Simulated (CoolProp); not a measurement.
Acetone at 246.97 K and 2.12 MPa is throttled through a valve to 0.928 MPa with no heat exchange. Each further row changes one setting.

Model: reference Helmholtz-energy equation of state, Lemmon 2006, in CoolProp. It is a short technical equation, of lower accuracy than the large ones.

```csv
case,temperature change (K),final density (kg/m³)
as stated,+0.5,840
outlet pressure 0.278 MPa,+0.7,840
outlet pressure 1.21 MPa,+0.4,841
```
